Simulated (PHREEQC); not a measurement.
PHREEQC input (ion-association model, phreeqc.dat):

```
SOLUTION 1
  temp 75
  pressure 300
  units mmol/kgw
  pH 7 charge
  S(-2) 23
  Cl 0.22
  Na 0.22
END
```

Output:

```
Initial solution 1.

-----------------------------Solution composition------------------------------

	Elements           Molality       Moles

	Cl                2.200e-04   2.200e-04
	Na                2.200e-04   2.200e-04
	S(-2)             2.300e-02   2.300e-02

----------------------------Description of solution----------------------------

                                       pH  =   4.061      Charge balance
                                       pe  =   4.000
    Specific Conductance (µS/cm,  75°C)  = 146
                        Density (g/cm³)  =   0.98776
                               Volume (L)  =   1.01320
                        Activity of water  =   1.000
                 Ionic strength (mol/kgw)  =   3.087e-04
                       Mass of water (kg)  =   1.000e+00
                 Total alkalinity (eq/kg)  =  -3.630e-17
                       Temperature (°C)  =  75.00
                           Pressure (atm)  = 300.00
                  Electrical balance (eq)  =   3.630e-17
 Percent error, 100*(Cat-|An|)/(Cat+|An|)  =   0.00
                               Iterations  =   9
                                  Total H  = 1.110584e+02
                                  Total O  = 5.550622e+01

----------------------------Distribution of species----------------------------

                                               Log       Log       Log    mole V
   Species          Molality    Activity  Molality  Activity     Gamma  cm³/mol

   H+              8.872e-05   8.685e-05    -4.052    -4.061    -0.009      0.00
   OH-             3.093e-09   3.026e-09    -8.510    -8.519    -0.010     -5.41
   H2O             5.551e+01   9.996e-01     1.744    -0.000     0.000     18.24
Cl            2.200e-04
   Cl-             2.200e-04   2.152e-04    -3.658    -3.667    -0.010     17.73
H(0)          5.177e-20
   H2              2.588e-20   2.589e-20   -19.587   -19.587     0.000     28.45
Na            2.200e-04
   Na+             2.200e-04   2.152e-04    -3.658    -3.667    -0.009      0.82
   NaOH            6.207e-23   6.207e-23   -22.207   -22.207     0.000     (0)
O(0)          4.722e-40
   O2              2.361e-40   2.361e-40   -39.627   -39.627     0.000     32.21
S(-2)         2.300e-02
   H2S             2.291e-02   2.291e-02    -1.640    -1.640     0.000     36.78
   HS-             8.872e-05   8.679e-05    -4.052    -4.062    -0.010     20.86
   S-2             3.077e-12   2.820e-12   -11.512   -11.550    -0.038     (0)

------------------------------Saturation indices-------------------------------

  Phase               SI** log IAP   log K(348 K, 300 atm)

  H2(g)           -16.32    -19.59   -3.26  H2
  H2O(g)           -0.34     -0.00    0.34  H2O
  H2S(g)           -0.10     -8.12   -8.03  H2S
  Halite           -8.98     -7.33    1.64  NaCl
  O2(g)           -36.38    -39.63   -3.24  O2
  Sulfur           10.77     14.48    3.71  S

**For a gas, SI = log10(fugacity). Fugacity = pressure * phi / 1 atm.
  For ideal gases, phi = 1.
```

Precipitation was switched off in this run. Under pressure, the constants of complexes without a molar volume in the database are unreliable. Constants without temperature data keep their 25 °C values here. Rows of some solids may be left out of the saturation table. The pe isn't typed and stays at its default of 4, so the indices of metals, sulfur and redox gases mean little. Solids whose constants lack an enthalpy keep their 25 °C log K in the table. Solids without a molar volume get a wrong pressure term in the table.
